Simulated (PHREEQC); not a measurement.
A made-up water analysis in mg/kgw, 80 °C, pH 3.99, pe 8.2: Na 48.1; K 24.2; Ca 11.2; Mg 30.2; Cl 53.8; S(6) as SO4 210; Pb 22.5; Ba 0.142.

Cl is adjusted to close the charge balance.
Valence states are taken as typed.

Equilibrium calculation in PHREEQC: ion-association model, phreeqc.dat.

The ionic strength comes out as 0.00772 mol/kgw. What activity coefficients do Ca+2, Cl-, K+, Na+, SO4-2 get?

Ca+2 0.67, Cl- 0.90, K+ 0.90, Na+ 0.90, SO4-2 0.67.

This is a speciation only: nothing precipitates in the calculation. Examples of supersaturated solids here: Anglesite, Barite. Others may be too. Species that the database lacks are ignored. Constants without temperature data keep their 25 °C values here.
